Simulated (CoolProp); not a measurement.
Properties of CF3OCH3 (HFE-143m) at several states.

Values from CoolProp's reference Helmholtz-energy equation of state, Akasaka 2012.

| T (°C) | p (MPa) | phase | density (kg/m³) | cv (kJ/(kg K)) | isothermal compressibility (1/MPa) | expansivity (1/kK) |
|---|---|---|---|---|---|---|
| 106.35 | 5.54 | supercritical | 764.9 | 1.109 | ? | 10.27 |
| 58.95 | 0.382 | gas | 14.79 | ? | 2.806 | 3.797 |
| 22.65 | 0.0392 | gas | 1.610 | ? | 25.76 | 3.506 |
| 115.35 | 0.049 | gas | 1.524 | 0.9881 | 20.50 | 2.616 |
| 68.45 | 0.518 | gas | 19.82 | 0.9370 | 2.107 | ? |

Task: Some entries are withheld; supply them.

Result: 
- 106.35, isothermal compressibility (1/MPa): 0.05310
- 58.95, cv (kJ/(kg K)): 0.9161
- 22.65, cv (kJ/(kg K)): 0.8299
- 68.45, expansivity (1/kK): 3.899
